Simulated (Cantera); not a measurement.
Input: 1 mol Si, a varied amount of Br2, 3.6 mol H2, equilibrated at 1350 K and 0.100 bar.

Method: chemical equilibrium by Gibbs-energy minimisation in Cantera with the NASA 1993 tables (ideal gas, pure condensed phases). Candidate condensed phases: Br2, Si; 19 gas species. Rates play no part.

**Question.** Which condensed phases are stable at each of these points (n(Br2) (mol)): 0.69, 0.84, 1, 1.2, 1.5, 1.8, 2.2, 2.7, 3.2, 3.9, 4.8, 5.8?

**Answer.** 
| n(Br2) (mol) | condensed phases | Si condensed (%) |
|---|---|---|
| 0.69 | Si(s) | 68.2 |
| 0.84 | Si(s) | 59.2 |
| 1 | Si(s) | 49.4 |
| 1.2 | Si(s) | 37.1 |
| 1.5 | Si(s) | 18.4 |
| 1.8 | gas only | 0.0 |
| 2.2 | gas only | 0.0 |
| 2.7 | gas only | 0.0 |
| 3.2 | gas only | 0.0 |
| 3.9 | gas only | 0.0 |
| 4.8 | gas only | 0.0 |
| 5.8 | gas only | 0.0 |

From 0.69 mol Br2 to 1.5 mol Br2 the condensed part is Si(s). From 1.8 mol Br2 to 5.8 mol Br2 nothing is condensed.
